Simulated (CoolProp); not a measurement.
CHF3 (R23) at 298.15 K and 2.27 MPa flows at 19 m/s in a round tube of 20 mm bore and 15 µm roughness, fully developed (64/Re and Nu = 3.66 if laminar; Colebrook and Gnielinski if turbulent). Each further row changes one setting.

Values from CoolProp's reference Helmholtz-energy equation of state, Penoncello 2003.

| case | Reynolds number | Darcy friction factor | pressure drop (Pa/m) | heat-transfer coefficient (W/(m² K)) | mass flow (kg/h) |
|---|---|---|---|---|---|
| as stated | 1950000 | 0.0185 | 13400 | 3700 | 1720 |
| velocity 38 m/s | 3900000 | 0.0184 | 53100 | 7370 | 3430 |
| diameter 40 mm | 3900000 | 0.0158 | 5710 | 3160 | 6870 |

Viscosity comes from a separate model (Shan 2000). Thermal conductivity comes from a separate model (Shan 2000).
